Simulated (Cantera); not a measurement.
A perfectly stirred reactor is fed with C₂H₆ : O₂ : N₂ = 1 : 2.33 : 8.77 (molar parts), equivalence ratio 1.5, at 12.8 atm; it is adiabatic with a 598 K inlet, and is followed from long to short residence time, starting on the burning branch (τ in s: 0.15, 0.059, 0.023, 0.0087, 0.0034, 0.0013, 0.0005, 0.00019, 7.5e-05, 2.9e-05).

Cantera simulation using GRI-Mech 3.0 (53 species, 325 reactions); the numbers are that mechanism's predictions, not measurements. The pressure lies above the range GRI-Mech 3.0 was tuned for (to about 10 atm).

### Question
What does this change do: inlet temperature 598 to 823 K?

### Answer
| quantity | before | after |
|---|---|---|
| blow-out, bracketed by the residence times tried | burning at 29.0 µs, the shortest tried | burning at 29.0 µs, the shortest tried |
| x(C₂H₆) at τ = 0.150 s | 9.37e-8 | 3.10e-8 |
| x(O₂) at τ = 0.150 s | 1.20e-5 | 7.70e-6 |
| x(H₂) at τ = 0.150 s | 0.0676 | 0.0658 |
| x(CO) at τ = 0.150 s | 0.102 | 0.104 |
| x(O) at τ = 0.150 s | 4.97e-7 | 3.62e-6 |
| x(C₂H₆) at τ = 1.30 ms | 1.18e-5 | 3.38e-6 |
| x(O₂) at τ = 1.30 ms | 0.000933 | 0.000352 |
| x(H₂) at τ = 1.30 ms | 0.0582 | 0.0638 |
| x(CO) at τ = 1.30 ms | 0.0940 | 0.102 |
| x(O) at τ = 1.30 ms | 2.72e-6 | 9.03e-6 |

### Question
What does this change do: pressure from 12.8 atm to 9.87 atm?

### Answer
```tsv
quantity	before	after
blow-out, bracketed by the residence times tried	burning at 29.0 µs, the shortest tried	burning at 75.0 µs, out at 29.0 µs
x(C₂H₆) at τ = 0.150 s	9.37e-8	1.06e-7
x(O₂) at τ = 0.150 s	1.20e-5	1.40e-5
x(H₂) at τ = 0.150 s	0.0676	0.0676
x(CO) at τ = 0.150 s	0.102	0.102
x(O) at τ = 0.150 s	4.97e-7	6.68e-7
x(C₂H₆) at τ = 1.30 ms	1.18e-5	1.27e-5
x(O₂) at τ = 1.30 ms	0.000933	0.00102
x(H₂) at τ = 1.30 ms	0.0582	0.0588
x(CO) at τ = 1.30 ms	0.0940	0.0946
x(O) at τ = 1.30 ms	2.72e-6	3.80e-6
```
